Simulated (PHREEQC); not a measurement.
PHREEQC input (ion-association model, wateq4f.dat):

```
SOLUTION 1
  temp 90
  units mmol/kgw
  pH 7 charge
  Br 6
  Cl 0.225
  Al 0.075
END
```

Output (species under 1e-08 mol/kgw left out):

```
Initial solution 1.

-----------------------------Solution composition------------------------------

	Elements           Molality       Moles

	Al                7.500e-05   7.500e-05
	Br                6.000e-03   6.000e-03
	Cl                2.250e-04   2.250e-04

----------------------------Description of solution----------------------------

                                       pH  =   2.259      Charge balance
                                       pe  =   4.000
                        Activity of water  =   1.000
                 Ionic strength (mol/kgw)  =   6.442e-03
                       Mass of water (kg)  =   1.000e+00
                 Total alkalinity (eq/kg)  =  -6.000e-03
                       Temperature (°C)  =  90.00
                  Electrical balance (eq)  =   1.277e-12
 Percent error, 100*(Cat-|An|)/(Cat+|An|)  =   0.00
                               Iterations  =  14
                                  Total H  = 1.110184e+02
                                  Total O  = 5.550622e+01

----------------------------Distribution of species----------------------------

                                               Log       Log       Log    mole V
   Species          Molality    Activity  Molality  Activity     Gamma  cm³/mol

   H+              6.004e-03   5.505e-03    -2.222    -2.259    -0.038      0.00
   H2O             5.551e+01   9.998e-01     1.744    -0.000     0.000     18.66
Al            7.500e-05
   Al+3            7.123e-05   3.261e-05    -4.147    -4.487    -0.339     (0)
   AlOH+2          3.584e-06   2.459e-06    -5.446    -5.609    -0.164     (0)
   Al(OH)2+        1.901e-07   1.730e-07    -6.721    -6.762    -0.041     (0)
Br            6.000e-03
   Br-             6.000e-03   5.443e-03    -2.222    -2.264    -0.042     (0)
Cl            2.250e-04
   Cl-             2.250e-04   2.039e-04    -3.648    -3.691    -0.043     (0)

------------------------------Saturation indices-------------------------------

  Phase               SI** log IAP   log K(363 K,   1 atm)

  Al(OH)3(a)       -5.03      2.29    7.32  Al(OH)3
  Boehmite         -2.60      2.29    4.89  AlOOH
  Diaspore         -1.35      2.29    3.64  AlOOH
  Gibbsite         -2.83      2.29    5.12  Al(OH)3
  H2(g)           -12.52    -15.90   -3.38  H2
  H2O(g)           -0.13     -0.00    0.13  H2O
  O2(g)           -40.25    -43.36   -3.11  O2

**For a gas, SI = log10(fugacity). Fugacity = pressure * phi / 1 atm.
  For ideal gases, phi = 1.
```

Precipitation was switched off in this run. At this temperature some constants are extrapolated from 25 °C, and those without enthalpy data are left unchanged. Rows of some solids may be left out of the saturation table. The pe isn't typed and stays at its default of 4, so the indices of metals, sulfur and redox gases mean little. Solids whose constants lack an enthalpy keep their 25 °C log K in the table.
